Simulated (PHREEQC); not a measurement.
Part of a PHREEQC output (ion-association model, wateq4f.dat) (species under 1e-09 mol/kgw left out):

```
Initial solution 1.

-----------------------------Solution composition------------------------------

	Elements           Molality       Moles

	As(5)             7.200e-03   7.200e-03
	C(4)              3.000e-04   3.000e-04
	Cl                3.400e-04   3.400e-04
	Cu(2)             1.400e-01   1.400e-01
	Na                6.400e-04   6.400e-04
	S(6)              1.400e-01   1.400e-01

----------------------------Description of solution----------------------------

                                       pH  =   3.297      Charge balance
                                       pe  =   4.000
                        Activity of water  =   0.996
                 Ionic strength (mol/kgw)  =   2.761e-01
                       Mass of water (kg)  =   1.000e+00
                 Total alkalinity (eq/kg)  =  -6.900e-03
                       Total CO2 (mol/kg)  =   3.000e-04
                       Temperature (°C)  =  90.00
                  Electrical balance (eq)  =  -1.299e-10
 Percent error, 100*(Cat-|An|)/(Cat+|An|)  =  -0.00
                               Iterations  =   9
                                  Total H  = 1.110339e+02
                                  Total O  = 5.609571e+01

----------------------------Distribution of species----------------------------

                                               Log       Log       Log    mole V
   Species          Molality    Activity  Molality  Activity     Gamma  cm³/mol

   H+              6.625e-04   5.050e-04    -3.179    -3.297    -0.118      0.00
   OH-             1.132e-09   7.323e-10    -8.946    -9.135    -0.189     (0)
   H2O             5.551e+01   9.963e-01     1.744    -0.002     0.000     18.66
As(5)         7.200e-03
   H2AsO4-         6.479e-03   4.555e-03    -2.188    -2.342    -0.153     (0)
   H3AsO4          7.174e-04   7.644e-04    -3.144    -3.117     0.028     (0)
   HAsO4-2         3.224e-06   7.872e-07    -5.492    -6.104    -0.612     (0)
C(4)          3.000e-04
   CO2             2.963e-04   3.158e-04    -3.528    -3.501     0.028     (0)
   CuHCO3+         3.320e-06   2.334e-06    -5.479    -5.632    -0.153     (0)
   HCO3-           3.739e-07   2.608e-07    -6.427    -6.584    -0.156     (0)
   CuCO3           3.405e-09   3.628e-09    -8.468    -8.440     0.028     (0)
Cl            3.400e-04
   Cl-             2.064e-04   1.348e-04    -3.685    -3.870    -0.185     (0)
   CuCl+           1.335e-04   8.838e-05    -3.874    -4.054    -0.179     (0)
   CuCl2           1.069e-08   1.140e-08    -7.971    -7.943     0.028     (0)
Cu(2)         1.400e-01
   Cu+2            7.001e-02   1.785e-02    -1.155    -1.748    -0.593     (0)
   CuSO4           6.977e-02   7.435e-02    -1.156    -1.129     0.028     (0)
   CuCl+           1.335e-04   8.838e-05    -3.874    -4.054    -0.179     (0)
   Cu2(OH)2+2      4.447e-05   1.086e-05    -4.352    -4.964    -0.612     (0)
   CuHCO3+         3.320e-06   2.334e-06    -5.479    -5.632    -0.153     (0)
   CuOH+           5.322e-07   3.522e-07    -6.274    -6.453    -0.179     (0)
   CuCl2           1.069e-08   1.140e-08    -7.971    -7.943     0.028     (0)
   CuCO3           3.405e-09   3.628e-09    -8.468    -8.440     0.028     (0)
   Cu(OH)2         1.362e-09   1.451e-09    -8.866    -8.838     0.028     (0)
Na            6.400e-04
   Na+             5.825e-04   4.043e-04    -3.235    -3.393    -0.159     (0)
   NaSO4-          5.749e-05   4.010e-05    -4.240    -4.397    -0.156     (0)
S(6)          1.400e-01
   CuSO4           6.977e-02   7.435e-02    -1.156    -1.129     0.028     (0)
   SO4-2           6.456e-02   1.411e-02    -1.190    -1.851    -0.660     (0)
   HSO4-           5.617e-03   3.794e-03    -2.251    -2.421    -0.170     (0)
   NaSO4-          5.749e-05   4.010e-05    -4.240    -4.397    -0.156     (0)

------------------------------Saturation indices-------------------------------

  Phase               SI** log IAP   log K(363 K,   1 atm)

  Antlerite        -2.21      6.08    8.29  Cu3(OH)4SO4
  As2O5(cr)       -13.46     -6.23    7.24  As2O5
  Atacamite        -2.37      2.52    4.89  Cu2(OH)3Cl
  Azurite          -4.93     -5.23   -0.30  Cu3(OH)2(CO3)2
  Brochantite      -4.41     10.93   15.34  Cu4(OH)6SO4
  Chalcanthite     -1.16     -3.61   -2.45  CuSO4:5H2O
  CO2(g)           -1.56     -3.50   -1.94  CO2
  Cu(OH)2          -1.80      4.84    6.64  Cu(OH)2
  Cu3(AsO4)2:6w     2.10    -33.03  -35.12  Cu3(AsO4)2:6H2O
  CuCO3            -5.54    -15.17   -9.63  CuCO3
  CuOCuSO4         -5.62      1.24    6.86  CuO:CuSO4
  CuSO4            -4.23     -3.60    0.63  CuSO4
  H2(g)           -14.59    -17.97   -3.38  H2
  H2O(g)           -0.13     -0.00    0.13  H2O
  Halite           -8.97     -7.26    1.70  NaCl
  Langite          -0.67     10.93   11.59  Cu4(OH)6SO4:H2O
  Malachite        -2.75     -0.19    2.56  Cu2(OH)2CO3
  Melanothallite  -11.60     -9.49    2.11  CuCl2
  Mirabilite      -10.03     -8.65    1.38  Na2SO4:10H2O
  Nahcolite        -9.92     -9.98   -0.06  NaHCO3
  Natron          -20.98    -20.22    0.75  Na2CO3:10H2O
  O2(g)           -36.10    -39.21   -3.11  O2
  Tenorite         -0.78      4.84    5.62  CuO
  Thenardite       -8.38     -8.64   -0.25  Na2SO4
  Thermonatrite   -19.97    -20.21   -0.24  Na2CO3:H2O
  Trona           -27.03    -30.19   -3.16  NaHCO3:Na2CO3:2H2O

**For a gas, SI = log10(fugacity). Fugacity = pressure * phi / 1 atm.
  For ideal gases, phi = 1.
```

What share of the As does its main species hold, and what mean charge does dissolved As carry?

H2AsO4- holds 90 % of the As; over all its species the charge per As is -0.90.

Precipitation was switched off in this run. At this temperature some constants are extrapolated from 25 °C, and those without enthalpy data are left unchanged. The database has no arsenate complexes of Cu. Rows of some solids may be left out of the saturation table. The pe isn't typed and stays at its default of 4, so the indices of metals, sulfur and redox gases mean little. Solids whose constants lack an enthalpy keep their 25 °C log K in the table.
